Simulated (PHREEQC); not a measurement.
Part of a PHREEQC output (Pitzer model, pitzer.dat) (species under 1e-09 mol/kgw left out):

```
Initial solution 1.

-----------------------------Solution composition------------------------------

	Elements           Molality       Moles

	C(4)              1.000e-03   1.000e-03
	Na                8.300e-03   8.300e-03
	S(6)              6.300e-03   6.300e-03

----------------------------Description of solution----------------------------

                                       pH  =   2.542      Charge balance
                                       pe  =   4.000
    Specific Conductance (µS/cm,  25°C)  = 2202
                        Density (g/cm³)  =   0.99774
                               Volume (L)  =   1.00311
                        Activity of water  =   1.000
                 Ionic strength (mol/kgw)  =   1.694e-02
                       Mass of water (kg)  =   1.000e+00
                 Total alkalinity (eq/kg)  =  -4.300e-03
                       Total CO2 (mol/kg)  =   1.000e-03
                       Temperature (°C)  =  25.00
                  Electrical balance (eq)  =   1.480e-13
 Percent error, 100*(Cat-|An|)/(Cat+|An|)  =   0.00
                               Iterations  =  15
                         Gamma iterations  =   3
                      Osmotic coefficient  =   0.92515
                         Density of water  =   0.99704
                                  Total H  = 1.110167e+02
                                  Total O  = 5.553342e+01

----------------------------Distribution of species----------------------------

                                                    MacInnes  MacInnes
                                MacInnes       Log       Log       Log    mole V
   Species          Molality    Activity  Molality  Activity     Gamma  cm³/mol

   H+              3.321e-03   2.873e-03    -2.479    -2.542    -0.063      0.00
   H2O             5.551e+01   9.997e-01     1.744    -0.000     0.000     18.07
C(4)          1.000e-03
   CO2             9.998e-04   1.002e-03    -3.000    -2.999     0.001     34.43
   HCO3-           1.734e-07   1.588e-07    -6.761    -6.799    -0.038     24.87
Na            8.300e-03
   Na+             8.300e-03   7.235e-03    -2.081    -2.141    -0.060     -1.34
S(6)          6.300e-03
   SO4-2           5.321e-03   3.145e-03    -2.274    -2.502    -0.228     14.87
   HSO4-           9.788e-04   8.606e-04    -3.009    -3.065    -0.056     40.37

------------------------------Saturation indices-------------------------------

  Phase               SI** log IAP   log K(298 K,   1 atm)

  Burkeite        -31.67    -32.44   -0.77  Na6CO3(SO4)2
  CO2(g)           -1.53     -3.00   -1.47  CO2
  H2O(g)           -1.50     -0.00    1.50  H2O
  Mirabilite       -5.54     -6.78   -1.24  Na2SO4:10H2O
  Nahcolite        -8.54    -19.28  -10.74  NaHCO3
  Natron          -18.05    -18.88   -0.82  Na2CO3:10H2O
  Thenardite       -6.48     -6.78   -0.30  Na2SO4
  Trona           -26.77    -38.16  -11.38  Na3H(CO3)2:2H2O

**For a gas, SI = log10(fugacity). Fugacity = pressure * phi / 1 atm.
  For ideal gases, phi = 1.
```

Task: What share of the S does its main species hold, and what mean charge does dissolved S carry?

Result: SO4-2 holds 84 % of the S; over all its species the charge per S is -1.84.

No solid was allowed to form. Species that the database lacks are ignored. Rows of some solids may be left out of the saturation table. The pe isn't typed and stays at its default of 4, so the indices of metals, sulfur and redox gases mean little.
